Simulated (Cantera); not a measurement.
A perfectly stirred reactor is fed with C2H6 : O2 : N2 = 0.005 : 0.039 : 1 (molar parts), equivalence ratio 0.45, at 743 Torr; it is held at 1275 K, and followed from long to short residence time.

Detailed kinetics in Cantera: GRI-Mech 3.0 (53 species, 325 reactions). The temperature is held fixed by assumption; the heat of reaction is taken as removed at once.

Problem. What does this change do: pressure from 743 Torr to 2180 Torr?

Solution. 
```json
[
 {"quantity": "x(C2H6) at τ = 2.00 s", "before": "6.95e-7", "after": "6.53e-7"},
 {"quantity": "x(O2) at τ = 2.00 s", "before": "0.0206", "after": "0.0206"},
 {"quantity": "x(NO) at τ = 2.00 s", "before": "8.70e-7", "after": "5.79e-7"},
 {"quantity": "x(CH4) at τ = 2.00 s", "before": "1.98e-8", "after": "2.50e-8"},
 {"quantity": "x(H2) at τ = 2.00 s", "before": "3.22e-6", "after": "1.01e-6"},
 {"quantity": "x(C2H6) at τ = 39.0 ms", "before": "7.76e-6", "after": "9.17e-6"},
 {"quantity": "x(O2) at τ = 39.0 ms", "before": "0.0210", "after": "0.0210"},
 {"quantity": "x(NO) at τ = 39.0 ms", "before": "2.19e-7", "after": "1.78e-7"},
 {"quantity": "x(CH4) at τ = 39.0 ms", "before": "7.76e-7", "after": "7.98e-7"},
 {"quantity": "x(H2) at τ = 39.0 ms", "before": "5.39e-5", "after": "2.47e-5"}
]
```
